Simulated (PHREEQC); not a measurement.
Dissolve 0.0048 mol/kgw BaCl2, 0.00017 mol/kgw Na2SO4 and 0.0002 mol/kgw KCl at 80 °C. Closed to the air; pH follows from the charge balance.

Equilibrium calculation in PHREEQC: ion-association model, phreeqc.dat.

No solid was allowed to form.

Order these S species by the share of S that they hold, largest first: KSO4-, BaSO4, SO4-2.

SO4-2 (55 %), BaSO4 (44 %), KSO4- (0.10 %)

The ionic strength is 0.0148 mol/kgw. Examples of supersaturated solids here: Barite. Others may be too. Constants without temperature data keep their 25 °C values here.
